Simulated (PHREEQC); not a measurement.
Consider water at 80 °C with 0.0046 mol HCl, 0.14 mol LiCl and 0.00158 mol Fe2(SO4)3 per kg of water. Closed to the air; pH follows from the charge balance.

The numbers come from PHREEQC with the ion-association model, wateq4f.dat.

Question: Give the saturation index SI = log(IAP/K) of Goethite (FeOOH), Hematite (Fe2O3), before anything precipitates. Which could form?

Answer: Goethite +5.03; Hematite +12.29. Supersaturated: Goethite, Hematite. (pH 2.39.)

Away from 25 °C the constants follow the database's enthalpies or fits; those with neither stay at their 25 °C values.

A positive SI says that a solid can form, not how fast.
